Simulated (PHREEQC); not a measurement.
Part of a PHREEQC output (ion-association model, phreeqc.dat) (species under 1e-09 mol/kgw left out):

```
Initial solution 1.

-----------------------------Solution composition------------------------------

	Elements           Molality       Moles

	Al                3.900e-05   3.900e-05
	Br                1.720e-01   1.720e-01
	Cl                1.600e-02   1.600e-02
	K                 1.600e-02   1.600e-02
	N(5)              1.170e-04   1.170e-04
	Zn                8.600e-02   8.600e-02

----------------------------Description of solution----------------------------

                                       pH  =   4.967      Charge balance
                                       pe  =   4.000
    Specific Conductance (µS/cm,  20°C)  = 15135
                        Density (g/cm³)  =   1.01608
                               Volume (L)  =   1.00441
                        Activity of water  =   0.995
                 Ionic strength (mol/kgw)  =   2.708e-01
                       Mass of water (kg)  =   1.000e+00
                 Total alkalinity (eq/kg)  =   2.055e-13
                       Temperature (°C)  =  20.00
                  Electrical balance (eq)  =   8.689e-13
 Percent error, 100*(Cat-|An|)/(Cat+|An|)  =   0.00
                               Iterations  =   8
                                  Total H  = 1.110125e+02
                                  Total O  = 5.550658e+01

----------------------------Distribution of species----------------------------

                                               Log       Log       Log    mole V
   Species          Molality    Activity  Molality  Activity     Gamma  cm³/mol

   H+              1.372e-05   1.080e-05    -4.863    -4.967    -0.104      0.00
   H2O             5.551e+01   9.951e-01     1.744    -0.002     0.000     18.05
Al            3.900e-05
   Al+3            2.956e-05   3.437e-06    -4.529    -5.464    -0.934    -40.41
   AlOH+2          8.000e-06   2.265e-06    -5.097    -5.645    -0.548    -26.71
   Al(OH)2+        1.430e-06   1.043e-06    -5.845    -5.982    -0.137     (0)
   Al(OH)3         9.097e-09   9.682e-09    -8.041    -8.014     0.027     (0)
   Al(OH)4-        2.230e-09   1.582e-09    -8.652    -8.801    -0.149     (0)
Br            1.720e-01
   Br-             1.710e-01   1.145e-01    -0.767    -0.941    -0.174     24.72
   ZnBr+           9.300e-04   6.862e-04    -3.032    -3.164    -0.132     (0)
   ZnBr2           2.940e-05   3.129e-05    -4.532    -4.505     0.027     (0)
Cl            1.600e-02
   Cl-             1.524e-02   1.060e-02    -1.817    -1.975    -0.158     18.34
   ZnCl+           7.443e-04   5.192e-04    -3.128    -3.285    -0.156    -19.83
   ZnCl2           5.303e-06   5.644e-06    -5.275    -5.248     0.027    112.53
   ZnOHCl          6.920e-07   7.365e-07    -6.160    -6.133     0.027     (0)
   ZnCl3-          9.331e-08   6.509e-08    -7.030    -7.187    -0.156     14.80
   ZnCl4-2         1.228e-09   3.320e-10    -8.911    -9.479    -0.568    147.01
K             1.600e-02
   K+              1.600e-02   1.105e-02    -1.796    -1.957    -0.161      9.23
N(5)          1.170e-04
   NO3-            1.170e-04   7.836e-05    -3.932    -4.106    -0.174     29.46
Zn            8.600e-02
   Zn+2            8.429e-02   2.278e-02    -1.074    -1.642    -0.568    -24.10
   ZnBr+           9.300e-04   6.862e-04    -3.032    -3.164    -0.132     (0)
   ZnCl+           7.443e-04   5.192e-04    -3.128    -3.285    -0.156    -19.83
   ZnBr2           2.940e-05   3.129e-05    -4.532    -4.505     0.027     (0)
   ZnCl2           5.303e-06   5.644e-06    -5.275    -5.248     0.027    112.53
   ZnOH+           2.121e-06   1.565e-06    -5.673    -5.805    -0.132     (0)
   ZnOHCl          6.920e-07   7.365e-07    -6.160    -6.133     0.027     (0)
   ZnCl3-          9.331e-08   6.509e-08    -7.030    -7.187    -0.156     14.80
   Zn(OH)2         2.288e-09   2.435e-09    -8.641    -8.613     0.027     (0)
   ZnCl4-2         1.228e-09   3.320e-10    -8.911    -9.479    -0.568    147.01

------------------------------Saturation indices-------------------------------

  Phase               SI** log IAP   log K(293 K,   1 atm)

  Al(OH)3(a)       -1.70      9.43   11.13  Al(OH)3
  Gibbsite          1.03      9.43    8.40  Al(OH)3
  H2(g)           -17.97    -21.06   -3.09  H2
  H2O(g)           -1.64     -0.00    1.63  H2O
  O2(g)           -49.05    -51.90   -2.85  O2
  Sylvite          -4.81     -3.93    0.87  KCl
  Zn(OH)2(e)       -3.21      8.29   11.50  Zn(OH)2

**For a gas, SI = log10(fugacity). Fugacity = pressure * phi / 1 atm.
  For ideal gases, phi = 1.
```

Task: What share of the Al does its main species hold, and what mean charge does dissolved Al carry?

Result: Al+3 holds 76 % of the Al; over all its species the charge per Al is 2.72.

This is a speciation only: nothing precipitates in the calculation. The solution is supersaturated, for example in Gibbsite (slow to form), so a real one may precipitate; this is no full list. Species that the database lacks are ignored. Rows of some solids may be left out of the saturation table. The pe isn't typed and stays at its default of 4, so the indices of metals, sulfur and redox gases mean little.
